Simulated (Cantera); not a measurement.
## Dilute partial oxidation

An isothermal, constant-pressure homogeneous reactor starts with 0.228 % C2H4, 0.743 % O2, 99.0 % N2, equivalence ratio 0.92, at 1500 K and 78000 Pa.

Model: GRI-Mech 3.0 (53 species, 325 reactions), integrated in Cantera. GRI-Mech 3.0 was tuned for natural gas; its chemistry of ethylene as a main component is partial and can be far from experiment.

```csv
t (s),x C2H4,x O2,x HCN,x CH4,x HO2
1.00e-5,0.00228,0.00743,<1e-12,<1e-12,1.64e-11
6.47e-5,0.00228,0.00743,<1e-12,2.01e-11,9.78e-10
0.000419,0.00194,0.00721,1.00e-8,4.23e-6,6.43e-6
0.00271,<1e-12,0.00172,8.06e-11,<1e-12,2.94e-7
0.0176,<1e-12,0.000940,<1e-12,<1e-12,1.44e-7
0.114,<1e-12,0.000639,<1e-12,<1e-12,4.58e-8
0.737,<1e-12,0.000591,<1e-12,<1e-12,4.58e-9
4.77,<1e-12,0.000588,<1e-12,<1e-12,5.74e-10
30.9,<1e-12,0.000588,<1e-12,<1e-12,4.74e-10
200,<1e-12,0.000588,<1e-12,<1e-12,4.73e-10
```
x: mole fraction; the columns are a selection and need not sum to one.

Equilibrium at this temperature and pressure: C2H4 <1e-12, O2 0.000558, HCN <1e-12, CH4 <1e-12, HO2 4.56e-10 (gas phase only).
